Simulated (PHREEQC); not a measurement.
Part of a PHREEQC output (ion-association model, phreeqc.dat) (species under 1e-09 mol/kgw left out):

```
Initial solution 1.

-----------------------------Solution composition------------------------------

	Elements           Molality       Moles

	F                 2.438e-01   2.438e-01
	N(-3)             1.200e-01   1.200e-01
	S(6)              5.000e-05   5.000e-05
	Si                9.100e-04   9.100e-04

----------------------------Description of solution----------------------------

                                       pH  =   3.000      Charge balance
                                       pe  =   4.000
    Specific Conductance (µS/cm,  20°C)  = 10438
                        Density (g/cm³)  =   1.00129
                               Volume (L)  =   1.00565
                        Activity of water  =   0.994
                 Ionic strength (mol/kgw)  =   1.221e-01
                       Mass of water (kg)  =   1.000e+00
                 Total alkalinity (eq/kg)  =  -1.239e-01
                       Temperature (°C)  =  20.00
                  Electrical balance (eq)  =   5.551e-17
 Percent error, 100*(Cat-|An|)/(Cat+|An|)  =   0.00
                               Iterations  =  12
                                  Total H  = 1.116127e+02
                                  Total O  = 5.550642e+01

----------------------------Distribution of species----------------------------

                                               Log       Log       Log    mole V
   Species          Molality    Activity  Molality  Activity     Gamma  cm³/mol

   H+              1.221e-03   9.995e-04    -2.913    -3.000    -0.087      0.00
   H2O             5.551e+01   9.944e-01     1.744    -0.002     0.000     18.05
F             2.438e-01
   F-              8.981e-02   6.717e-02    -1.047    -1.173    -0.126     -1.10
   HF              8.955e-02   9.210e-02    -1.048    -1.036     0.012     12.26
   HF2-            2.949e-02   2.276e-02    -1.530    -1.643    -0.112     22.10
   SiF6-2          9.100e-04   3.232e-04    -3.041    -3.491    -0.450     43.37
N(-3)         1.200e-01
   NH4+            1.200e-01   8.744e-02    -0.921    -1.058    -0.137     18.02
   NH4SO4-         1.651e-05   1.274e-05    -4.782    -4.895    -0.112     36.67
   NH3             3.384e-08   3.480e-08    -7.471    -7.458     0.012     24.19
S(6)          5.000e-05
   SO4-2           3.221e-05   1.131e-05    -4.492    -4.946    -0.454     14.94
   NH4SO4-         1.651e-05   1.274e-05    -4.782    -4.895    -0.112     36.67
   HSO4-           1.280e-06   9.879e-07    -5.893    -6.005    -0.112     40.19
Si            9.100e-04
   SiF6-2          9.100e-04   3.232e-04    -3.041    -3.491    -0.450     43.37

------------------------------Saturation indices-------------------------------

  Phase               SI** log IAP   log K(293 K,   1 atm)

  Chalcedony      -11.23    -14.84   -3.61  SiO2
  H2(g)           -14.04    -17.13   -3.09  H2
  H2O(g)           -1.64     -0.00    1.63  H2O
  NH3(g)           -9.36     -7.46    1.90  NH3
  O2(g)           -56.91    -59.77   -2.85  O2
  Quartz          -10.79    -14.84   -4.06  SiO2
  SiO2(a)         -12.09    -14.84   -2.75  SiO2

**For a gas, SI = log10(fugacity). Fugacity = pressure * phi / 1 atm.
  For ideal gases, phi = 1.
```

What share of the F does its main species hold, and what mean charge does dissolved F carry?

F- holds 37 % of the F; over all its species the charge per F is -0.50.

Precipitation was switched off in this run. Complexes and solids missing from the database can't appear. SiF6-2 is the database's only silicon fluoride. Rows of some solids may be left out of the saturation table. The pe isn't typed and stays at its default of 4, so the indices of metals, sulfur and redox gases mean little. The printed conductance leaves out ions that have no diffusion coefficient in the database.
